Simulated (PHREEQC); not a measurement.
Part of a PHREEQC output (ion-association model, wateq4f.dat) (species under 1e-09 mol/kgw left out):

```
Initial solution 1.

-----------------------------Solution composition------------------------------

	Elements           Molality       Moles

	C(4)              2.200e-04   2.200e-04
	N(-3)             1.300e+00   1.300e+00

----------------------------Description of solution----------------------------

                                       pH  =  11.664      Charge balance
                                       pe  =   4.000
                        Activity of water  =   0.978
                 Ionic strength (mol/kgw)  =   5.541e-03
                       Mass of water (kg)  =   1.000e+00
                 Total alkalinity (eq/kg)  =   1.300e+00
                       Total CO2 (mol/kg)  =   2.200e-04
                       Temperature (°C)  =  25.00
                  Electrical balance (eq)  =   6.814e-13
 Percent error, 100*(Cat-|An|)/(Cat+|An|)  =   0.00
                               Iterations  =  10
                                  Total H  = 1.149227e+02
                                  Total O  = 5.551177e+01

----------------------------Distribution of species----------------------------

                                               Log       Log       Log    mole V
   Species          Molality    Activity  Molality  Activity     Gamma  cm³/mol

   OH-             4.897e-03   4.518e-03    -2.310    -2.345    -0.035     (0)
   H2O             5.551e+01   9.778e-01     1.744    -0.010     0.000     18.07
C(4)          2.200e-04
   CO3-2           2.122e-04   1.558e-04    -3.673    -3.807    -0.134     (0)
   HCO3-           7.777e-06   7.199e-06    -5.109    -5.143    -0.034     (0)
N(-3)         1.300e+00
   NH3             1.295e+00   1.295e+00     0.112     0.112     0.000     (0)
   NH4+            5.329e-03   4.922e-03    -2.273    -2.308    -0.034     (0)

------------------------------Saturation indices-------------------------------

  Phase               SI** log IAP   log K(298 K,   1 atm)

  CO2(g)           -8.98    -10.45   -1.47  CO2
  H2(g)           -31.33    -34.48   -3.15  H2
  H2O(g)           -1.52     -0.01    1.51  H2O
  NH3(g)           -1.66      0.11    1.77  NH3
  O2(g)           -20.55    -23.44   -2.89  O2

**For a gas, SI = log10(fugacity). Fugacity = pressure * phi / 1 atm.
  For ideal gases, phi = 1.
```

What share of the C does its main species hold, and what mean charge does dissolved C carry?

CO3-2 holds 96 % of the C; over all its species the charge per C is -1.96.

Precipitation was switched off in this run. Rows of some solids may be left out of the saturation table. The pe isn't typed and stays at its default of 4, so the indices of metals, sulfur and redox gases mean little.
